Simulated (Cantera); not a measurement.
A closed system holds: 1 mol Si₃N₄, 0.015 mol C, 0.027 mol N₂.

Cantera equilibrium calculation (NASA polynomials, part measured and part estimated; ideal gas, pure solids and liquids). Candidate condensed phases: C, Si, SiC, Si₃N₄; 20 gas species. Mutual solubility and eutectic melting of coexisting phases are not modelled. Rates play no part.

Stable condensed phases, one row left out:

```
T in °C \ P in Pa
               1     5.6      32     180    1000    5600   32000  180000 1000000
   2502        A       A       A       A       A       B       B       B       C
   2452        A       A       A       A       A       B       B       C       C
   2402        A       A       A       A       A       B       B       C       C
   2352        A       A       A       A       A       B       B       C       C
   2252        A       A       A       A       A       B       C       C       C
   2202        A       A       A       A       B       B       C       C       C
   2152        A       A       A       A       B       C       C       C       C
   2102        A       A       A       A       B       C       C       C       C
   2052        A       A       A       A       B       C       C       C       D
```

A: gas only; B: Si; C: Si + SiC; D: SiC + Si₃N₄.

Q: Give the row for 2302 °C.

A: 1: gas only; 5.6: gas only; 32: gas only; 180: gas only; 1000: gas only; 5600: Si; 32000: Si + SiC; 180000: Si + SiC; 1000000: Si + SiC.
